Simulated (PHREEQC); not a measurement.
Part of a PHREEQC output (ion-association model, phreeqc.dat) (species under 1e-09 mol/kgw left out):

```
Initial solution 1.

-----------------------------Solution composition------------------------------

	Elements           Molality       Moles

	Na                4.400e-03   4.400e-03
	P                 7.900e-04   7.900e-04
	S(6)              2.200e-03   2.200e-03

----------------------------Description of solution----------------------------

                                       pH  =   3.228      Charge balance
                                       pe  =   4.000
    Specific Conductance (µS/cm,  25°C)  = 738
                        Density (g/cm³)  =   0.99738
                               Volume (L)  =   1.00302
                        Activity of water  =   1.000
                 Ionic strength (mol/kgw)  =   7.084e-03
                       Mass of water (kg)  =   1.000e+00
                 Total alkalinity (eq/kg)  =  -7.900e-04
                       Temperature (°C)  =  25.00
                  Electrical balance (eq)  =   2.083e-15
 Percent error, 100*(Cat-|An|)/(Cat+|An|)  =   0.00
                               Iterations  =   9
                                  Total H  = 1.110148e+02
                                  Total O  = 5.551818e+01

----------------------------Distribution of species----------------------------

                                               Log       Log       Log    mole V
   Species          Molality    Activity  Molality  Activity     Gamma  cm³/mol

   H+              6.397e-04   5.911e-04    -3.194    -3.228    -0.034      0.00
   H2O             5.551e+01   9.999e-01     1.744    -0.000     0.000     18.07
Na            4.400e-03
   Na+             4.368e-03   4.002e-03    -2.360    -2.398    -0.038     -1.40
   NaSO4-          3.204e-05   2.940e-05    -4.494    -4.532    -0.037     14.19
P             7.900e-04
   H2PO4-          7.316e-04   6.713e-04    -3.136    -3.173    -0.037     33.26
   H3PO4           5.832e-05   5.842e-05    -4.234    -4.233     0.001     47.41
   HPO4-2          9.980e-08   7.052e-08    -7.001    -7.152    -0.151      6.91
S(6)          2.200e-03
   SO4-2           2.076e-03   1.466e-03    -2.683    -2.834    -0.151     14.71
   HSO4-           9.204e-05   8.423e-05    -4.036    -4.075    -0.039     40.33
   NaSO4-          3.204e-05   2.940e-05    -4.494    -4.532    -0.037     14.19

------------------------------Saturation indices-------------------------------

  Phase               SI** log IAP   log K(298 K,   1 atm)

  H2(g)           -14.51    -17.61   -3.10  H2
  H2O(g)           -1.50     -0.00    1.50  H2O
  O2(g)           -54.27    -57.17   -2.89  O2

**For a gas, SI = log10(fugacity). Fugacity = pressure * phi / 1 atm.
  For ideal gases, phi = 1.
```

Q: What share of the S does its main species hold, and what mean charge does dissolved S carry?

A: SO4-2 holds 94 % of the S; over all its species the charge per S is -1.94.

No solid was allowed to form. Rows of some solids may be left out of the saturation table. The pe isn't typed and stays at its default of 4, so the indices of metals, sulfur and redox gases mean little.
